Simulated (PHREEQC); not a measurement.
Part of a PHREEQC output (ion-association model, wateq4f.dat) (species under 1e-09 mol/kgw left out):

```
Initial solution 1.

-----------------------------Solution composition------------------------------

	Elements           Molality       Moles

	Cu(2)             9.800e-05   9.800e-05
	K                 4.000e-02   4.000e-02
	N(5)              4.000e-02   4.000e-02
	S(6)              2.501e-01   2.501e-01

----------------------------Description of solution----------------------------

                                       pH  =   0.696      Charge balance
                                       pe  =   4.000
                        Activity of water  =   0.990
                 Ionic strength (mol/kgw)  =   3.142e-01
                       Mass of water (kg)  =   1.000e+00
                 Total alkalinity (eq/kg)  =  -5.000e-01
                       Temperature (°C)  =  70.00
                  Electrical balance (eq)  =  -1.532e-10
 Percent error, 100*(Cat-|An|)/(Cat+|An|)  =  -0.00
                               Iterations  =   9
                                  Total H  = 1.115124e+02
                                  Total O  = 5.662661e+01

----------------------------Distribution of species----------------------------

                                               Log       Log       Log    mole V
   Species          Molality    Activity  Molality  Activity     Gamma  cm³/mol

   H+              2.633e-01   2.015e-01    -0.580    -0.696    -0.116      0.00
   H2O             5.551e+01   9.899e-01     1.744    -0.004     0.000     18.43
Cu(2)         9.800e-05
   Cu+2            8.373e-05   2.166e-05    -4.077    -4.664    -0.587     (0)
   CuSO4           1.427e-05   1.534e-05    -4.846    -4.814     0.031     (0)
K             4.000e-02
   K+              3.867e-02   2.533e-02    -1.413    -1.596    -0.184     (0)
   KSO4-           1.331e-03   9.318e-04    -2.876    -3.031    -0.155     (0)
N(5)          4.000e-02
   NO3-            4.000e-02   2.525e-02    -1.398    -1.598    -0.200     (0)
S(6)          2.501e-01
   HSO4-           2.367e-01   1.603e-01    -0.626    -0.795    -0.169     (0)
   SO4-2           1.201e-02   2.647e-03    -1.921    -2.577    -0.657     (0)
   KSO4-           1.331e-03   9.318e-04    -2.876    -3.031    -0.155     (0)
   CuSO4           1.427e-05   1.534e-05    -4.846    -4.814     0.031     (0)

------------------------------Saturation indices-------------------------------

  Phase               SI** log IAP   log K(343 K,   1 atm)

  Antlerite       -22.10    -13.81    8.29  Cu3(OH)4SO4
  Brochantite     -32.43    -17.09   15.34  Cu4(OH)6SO4
  Chalcanthite     -4.76     -7.26   -2.50  CuSO4:5H2O
  Cu(OH)2         -10.46     -3.28    7.17  Cu(OH)2
  Cu2(OH)3NO3     -16.42     -8.85    7.57  Cu2(OH)3NO3
  CuOCuSO4        -18.63    -10.52    8.11  CuO:CuSO4
  CuSO4            -8.51     -7.24    1.27  CuSO4
  H2(g)            -9.39    -12.71   -3.32  H2
  H2O(g)           -0.50     -0.00    0.50  H2O
  Langite         -30.07    -17.09   12.98  Cu4(OH)6SO4:H2O
  O2(g)           -51.26    -54.35   -3.09  O2
  Tenorite         -9.43     -3.28    6.16  CuO

**For a gas, SI = log10(fugacity). Fugacity = pressure * phi / 1 atm.
  For ideal gases, phi = 1.
```

Question: What share of the Cu does its main species hold, and what mean charge does dissolved Cu carry?

Answer: Cu+2 holds 85 % of the Cu; over all its species the charge per Cu is 1.71.

No solid was allowed to form. Complexes and solids missing from the database can't appear. Constants without temperature data keep their 25 °C values here. Rows of some solids may be left out of the saturation table. The pe isn't typed and stays at its default of 4, so the indices of metals, sulfur and redox gases mean little. Solids whose constants lack an enthalpy keep their 25 °C log K in the table.
